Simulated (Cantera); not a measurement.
Input (Python, Cantera):

```python
import numpy as np
import cantera as ct

gas = ct.Solution("gri30.yaml")
gas.TPX = 750, 65000, {'C2H6': 0.71, 'O2': 3.76, 'N2': 14.2}
inlet = ct.Reservoir(gas, clone=True)
gas.equilibrate("HP")  # start burning
reactor = ct.IdealGasConstPressureReactor(gas, energy="on", clone=False)
exhaust = ct.Reservoir(gas, clone=True)
tau = [0.13, 0.041, 0.014, 0.0044, 0.0014, 0.00047, 0.00015, 5e-05, 1.6e-05][0]
for a, b in ((inlet, reactor), (reactor, exhaust)):
    ct.MassFlowController(a, b, mdot=lambda t: reactor.mass / tau)
net = ct.ReactorNet([reactor])
show = ['C2H6', 'O2', 'CH2O', 'NO2', 'CH3']

rows = []
print(f"{'tau/s':>10s}{'T/K':>9s}" + "".join(f"{s:>11s}" for s in show))
for tau in [0.13, 0.041, 0.014, 0.0044, 0.0014, 0.00047, 0.00015, 5e-05, 1.6e-05]:
    net.initial_time = 0.0
    net.advance(30 * tau)
    before = gas.X
    net.advance(40 * tau)
    drift = np.max(np.abs(gas.X - before) / (gas.X + 1e-9))
    rows.append([gas.T, *gas[show].X, drift])
    print(f"{tau:10.3e}{gas.T:9.1f}" + "".join(f"{x:11.3e}" for x in gas[show].X))
```

Output:

```
     tau/s      T/K       C2H6         O2       CH2O        NO2        CH3
 1.300e-01   2125.5  2.606e-07  6.624e-02  3.036e-07  6.043e-07  5.731e-07
 4.100e-02   2110.5  7.253e-07  6.671e-02  7.318e-07  2.576e-07  1.246e-06
 1.400e-02   2081.7  1.769e-06  6.730e-02  1.575e-06  1.052e-07  2.380e-06
 4.400e-03   2032.3  4.490e-06  6.831e-02  3.770e-06  3.589e-08  5.143e-06
 1.400e-03   1965.7  1.155e-05  6.991e-02  9.542e-06  1.291e-08  1.225e-05
 4.700e-04   1889.2  3.094e-05  7.254e-02  2.488e-05  5.694e-09  3.088e-05
 1.500e-04   1795.9  1.099e-04  7.888e-02  8.171e-05  2.677e-09  1.007e-04
 5.000e-05    750.0  3.803e-02  2.014e-01 -3.903e-17 -2.408e-20  1.659e-15
 1.600e-05    750.0  3.803e-02  2.014e-01  3.110e-20 -1.202e-23  5.356e-16
```

Detailed kinetics in Cantera: GRI-Mech 3.0 (53 species, 325 reactions).
